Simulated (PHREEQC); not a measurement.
PHREEQC input (ion-association model, phreeqc.dat):

```
SOLUTION 1
  temp 80
  units mmol/kgw
  pH 7 charge
  S(6) 35
  N(-3) 70
END
```

Output (species under 1e-12 mol/kgw left out):

```
Initial solution 1.

-----------------------------Solution composition------------------------------

	Elements           Molality       Moles

	N(-3)             7.000e-02   7.000e-02
	S(6)              3.500e-02   3.500e-02

----------------------------Description of solution----------------------------

                                       pH  =   4.987      Charge balance
                                       pe  =   4.000
    Specific Conductance (µS/cm,  80°C)  = 17199
                        Density (g/cm³)  =   0.97443
                               Volume (L)  =   1.03098
                        Activity of water  =   0.998
                 Ionic strength (mol/kgw)  =   9.014e-02
                       Mass of water (kg)  =   1.000e+00
                 Total alkalinity (eq/kg)  =   3.859e-14
                       Temperature (°C)  =  80.00
                  Electrical balance (eq)  =  -7.506e-13
 Percent error, 100*(Cat-|An|)/(Cat+|An|)  =  -0.00
                               Iterations  =   7
                                  Total H  = 1.112924e+02
                                  Total O  = 5.564622e+01

----------------------------Distribution of species----------------------------

                                               Log       Log       Log    mole V
   Species          Molality    Activity  Molality  Activity     Gamma  cm³/mol

   H+              1.267e-05   1.031e-05    -4.897    -4.987    -0.090      0.00
   OH-             3.341e-08   2.497e-08    -7.476    -7.603    -0.127     -4.13
   H2O             5.551e+01   9.983e-01     1.744    -0.001     0.000     18.54
N(-3)         7.000e-02
   NH4+            6.256e-02   4.566e-02    -1.204    -1.340    -0.137     18.21
   NH4SO4-         7.377e-03   5.642e-03    -2.132    -2.249    -0.116     46.81
   NH3             6.413e-05   6.548e-05    -4.193    -4.184     0.009     24.35
S(6)          3.500e-02
   SO4-2           2.757e-02   9.592e-03    -1.560    -2.018    -0.459     16.69
   NH4SO4-         7.377e-03   5.642e-03    -2.132    -2.249    -0.116     46.81
   HSO4-           5.150e-05   3.939e-05    -4.288    -4.405    -0.116     41.68

------------------------------Saturation indices-------------------------------

  Phase               SI** log IAP   log K(353 K,   1 atm)

  H2(g)           -18.20    -21.32   -3.13  H2
  H2O(g)           -0.33     -0.00    0.33  H2O
  NH3(g)           -5.04     -4.18    0.86  NH3
  O2(g)           -31.64    -34.75   -3.11  O2

**For a gas, SI = log10(fugacity). Fugacity = pressure * phi / 1 atm.
  For ideal gases, phi = 1.
```

Precipitation was switched off in this run. At this temperature some constants are extrapolated from 25 °C, and those without enthalpy data are left unchanged. Rows of some solids may be left out of the saturation table. The pe isn't typed and stays at its default of 4, so the indices of metals, sulfur and redox gases mean little. The printed conductance leaves out ions that have no diffusion coefficient in the database. Solids whose constants lack an enthalpy keep their 25 °C log K in the table.
